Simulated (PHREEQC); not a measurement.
PHREEQC input (ion-association model, wateq4f.dat):

```
SOLUTION 1
  temp 45
  units mol/kgw
  pH 7 charge
  B 0.066
END
```

Output (species under 1e-08 mol/kgw left out):

```
Initial solution 1.

-----------------------------Solution composition------------------------------

	Elements           Molality       Moles

	B                 6.600e-02   6.600e-02

----------------------------Description of solution----------------------------

                                       pH  =   5.136      Charge balance
                                       pe  =   4.000
                        Activity of water  =   0.999
                 Ionic strength (mol/kgw)  =   7.339e-06
                       Mass of water (kg)  =   1.000e+00
                 Total alkalinity (eq/kg)  =  -6.515e-21
                       Temperature (°C)  =  45.00
                  Electrical balance (eq)  =   6.515e-21
 Percent error, 100*(Cat-|An|)/(Cat+|An|)  =   0.00
                               Iterations  =   8
                                  Total H  = 1.112104e+02
                                  Total O  = 5.570422e+01

----------------------------Distribution of species----------------------------

                                               Log       Log       Log    mole V
   Species          Molality    Activity  Molality  Activity     Gamma  cm³/mol

   H+              7.339e-06   7.315e-06    -5.134    -5.136    -0.001      0.00
   H2O             5.551e+01   9.989e-01     1.744    -0.000     0.000     18.19
B             6.600e-02
   H3BO3           6.599e-02   6.599e-02    -1.181    -1.181     0.000     (0)
   H2BO3-          7.333e-06   7.309e-06    -5.135    -5.136    -0.001     (0)

------------------------------Saturation indices-------------------------------

  Phase               SI** log IAP   log K(318 K,   1 atm)

  H2(g)           -18.27    -21.50   -3.23  H2
  H2O(g)           -1.03     -0.00    1.03  H2O
  O2(g)           -40.32    -43.33   -3.01  O2

**For a gas, SI = log10(fugacity). Fugacity = pressure * phi / 1 atm.
  For ideal gases, phi = 1.
```

No solid was allowed to form. Away from 25 °C the constants follow the database's enthalpies or fits; those with neither stay at their 25 °C values. Rows of some solids may be left out of the saturation table. The pe isn't typed and stays at its default of 4, so the indices of metals, sulfur and redox gases mean little. Solids whose constants lack an enthalpy keep their 25 °C log K in the table.
